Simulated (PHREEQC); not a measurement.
PHREEQC input (ion-association model, phreeqc.dat):

```
SOLUTION 1
  temp 63
  units mol/kgw
  pH 7 charge
  N(5) 0.36
  Mn(2) 0.38
  S(6) 0.2
  F 5.9e-05
  Li 5.9e-05
END
```

Output (species under 1e-10 mol/kgw left out):

```
Initial solution 1.

-----------------------------Solution composition------------------------------

	Elements           Molality       Moles

	F                 5.900e-05   5.900e-05
	Li                5.900e-05   5.900e-05
	Mn(2)             3.800e-01   3.800e-01
	N(5)              3.600e-01   3.600e-01
	S(6)              2.000e-01   2.000e-01

----------------------------Description of solution----------------------------

                                       pH  =   5.601      Charge balance
                                       pe  =   4.000
    Specific Conductance (µS/cm,  63°C)  = 61158
                        Density (g/cm³)  =   1.03221
                               Volume (L)  =   1.02927
                        Activity of water  =   0.986
                 Ionic strength (mol/kgw)  =   7.845e-01
                       Mass of water (kg)  =   1.000e+00
                 Total alkalinity (eq/kg)  =  -1.856e-15
                       Temperature (°C)  =  63.00
                  Electrical balance (eq)  =  -1.582e-15
 Percent error, 100*(Cat-|An|)/(Cat+|An|)  =  -0.00
                               Iterations  =  14
                                  Total H  = 1.110125e+02
                                  Total O  = 5.738623e+01

----------------------------Distribution of species----------------------------

                                               Log       Log       Log    mole V
   Species          Molality    Activity  Molality  Activity     Gamma  cm³/mol

   H+              3.402e-06   2.507e-06    -5.468    -5.601    -0.133      0.00
   OH-             7.723e-08   4.457e-08    -7.112    -7.351    -0.239     -2.01
   H2O             5.551e+01   9.865e-01     1.744    -0.006     0.000     18.35
F             5.900e-05
   F-              4.526e-05   2.612e-05    -4.344    -4.583    -0.239     -0.75
   MnF+            1.357e-05   8.641e-06    -4.868    -5.063    -0.196     (0)
   HF              1.704e-07   2.042e-07    -6.768    -6.690     0.078     13.62
Li            5.900e-05
   Li+             5.642e-05   3.770e-05    -4.249    -4.424    -0.175     -1.20
   LiSO4-          2.580e-06   1.643e-06    -5.588    -5.784    -0.196     (0)
Mn(2)         3.800e-01
   Mn+2            2.397e-01   4.781e-02    -0.620    -1.320    -0.700    -16.33
   MnSO4           1.348e-01   1.614e-01    -0.870    -0.792     0.078     11.66
   Mn(NO3)2        5.484e-03   6.569e-03    -2.261    -2.182     0.078     34.11
   MnF+            1.357e-05   8.641e-06    -4.868    -5.063    -0.196     (0)
   MnOH+           1.185e-05   7.546e-06    -4.926    -5.122    -0.196     (0)
N(5)          3.600e-01
   NO3-            3.490e-01   1.929e-01    -0.457    -0.715    -0.257     32.54
   Mn(NO3)2        5.484e-03   6.569e-03    -2.261    -2.182     0.078     34.11
S(6)          2.000e-01
   MnSO4           1.348e-01   1.614e-01    -0.870    -0.792     0.078     11.66
   SO4-2           6.523e-02   9.982e-03    -1.186    -2.001    -0.815     20.54
   HSO4-           8.353e-06   6.210e-06    -5.078    -5.207    -0.129     42.42
   LiSO4-          2.580e-06   1.643e-06    -5.588    -5.784    -0.196     (0)

------------------------------Saturation indices-------------------------------

  Phase               SI** log IAP   log K(336 K,   1 atm)

  H2(g)           -19.36    -22.50   -3.14  H2
  H2O(g)           -0.66     -0.01    0.65  H2O
  Hausmannite      -3.87     48.82   52.69  Mn3O4
  Manganite        -5.87     19.47   25.34  MnOOH
  O2(g)           -33.45    -36.52   -3.07  O2
  Pyrochroite      -5.33      9.87   15.20  Mn(OH)2
  Pyrolusite       -6.92     29.07   35.98  MnO2:H2O

**For a gas, SI = log10(fugacity). Fugacity = pressure * phi / 1 atm.
  For ideal gases, phi = 1.
```

Precipitation was switched off in this run. The ionic strength is past about 0.7 mol/kgw, beyond the range of this activity model, so the values are rough. Constants without temperature data keep their 25 °C values here. Rows of some solids may be left out of the saturation table. The pe isn't typed and stays at its default of 4, so the indices of metals, sulfur and redox gases mean little. Solids whose constants lack an enthalpy keep their 25 °C log K in the table.
